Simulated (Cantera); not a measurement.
An isothermal, constant-pressure homogeneous reactor starts with 0.486 % C2H6, 2.33 % O2, 97.2 % N2, equivalence ratio 0.73, at 1473 K and 3750 Torr.

Model: GRI-Mech 3.0 (53 species, 325 reactions), integrated in Cantera. The temperature is held fixed by assumption; the heat of reaction is taken as removed at once.

x: mole fraction; the columns are a selection and need not sum to one.

```csv
t (s),x C2H6,x O2,x O,x CH3,x CH2,x CH4,x HCO
3.00e-5,0.00344,0.0228,6.50e-6,0.000159,3.82e-7,7.29e-5,3.73e-7
9.72e-5,___,___,___,___,___,___,___
0.000315,<1e-12,___,___,<1e-12,<1e-12,<1e-12,___
0.00102,<1e-12,0.00662,3.75e-5,<1e-12,<1e-12,<1e-12,7.34e-11
0.00330,<1e-12,0.00633,5.49e-6,<1e-12,<1e-12,<1e-12,<1e-12
0.0107,<1e-12,0.00630,7.82e-7,<1e-12,<1e-12,<1e-12,<1e-12
0.0346,<1e-12,0.00630,1.70e-7,<1e-12,<1e-12,<1e-12,<1e-12
0.112,<1e-12,0.00630,1.01e-7,<1e-12,<1e-12,<1e-12,<1e-12
0.363,<1e-12,0.00630,9.97e-8,<1e-12,<1e-12,<1e-12,<1e-12
1.18,<1e-12,0.00630,9.97e-8,<1e-12,<1e-12,<1e-12,<1e-12
3.81,<1e-12,0.00630,9.97e-8,<1e-12,<1e-12,<1e-12,<1e-12
12.3,<1e-12,0.00630,9.97e-8,<1e-12,<1e-12,<1e-12,<1e-12
40.0,<1e-12,0.00630,9.97e-8,<1e-12,<1e-12,<1e-12,<1e-12
```

**Question.** What belongs in the gaps?

**Answer.** 
- 9.72e-5, x C2H6: 4.67e-6
- 9.72e-5, x O2: 0.0140
- 9.72e-5, x O: 0.000149
- 9.72e-5, x CH3: 5.92e-5
- 9.72e-5, x CH2: 4.10e-6
- 9.72e-5, x CH4: 0.000396
- 9.72e-5, x HCO: 2.56e-6
- 0.000315, x O2: 0.00782
- 0.000315, x O: 0.000182
- 0.000315, x HCO: 2.56e-9
